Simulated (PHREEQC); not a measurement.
0.2 mol of SiO2(a) (SiO2) is brought to equilibrium with 1 kg of water holding 0.057 mol LiCl, at 25 °C under several pressures of CO2. Oxygen is held at 0.21 atm. Names ending in (a), (am) or -a are amorphous solids. Only these solids could form: SiO2(a).

Model: ion-association model, phreeqc.dat, run in PHREEQC.

```
log pCO2 (atm)    pH  dissolved Si (mol/kgw)  CO2 (mol/kgw)
--------------  ----  ----------------------  -------------
-5              6.17                 0.00191        3.36e-7
-4.5             [?]                 0.00191        1.06e-6
-4               [?]                 0.00191        3.36e-6
-3.5             [?]                 0.00191        1.06e-5
-3               [?]                 0.00191        3.36e-5
-2.5            5.15                 0.00191       0.000106
-2               [?]                 0.00191       0.000336
-1.5             [?]                 0.00191        0.00106
-1              4.40                 0.00191        0.00336
-0.5             [?]                 0.00191         0.0106
0               3.90                 0.00191         0.0334
```

Task: Some entries are withheld; supply them.

Result: 
- -4.5, pH: 6.05
- -4, pH: 5.86
- -3.5, pH: 5.64
- -3, pH: 5.40
- -2, pH: 4.90
- -1.5, pH: 4.65
- -0.5, pH: 4.15

Complexes and solids missing from the database can't appear.
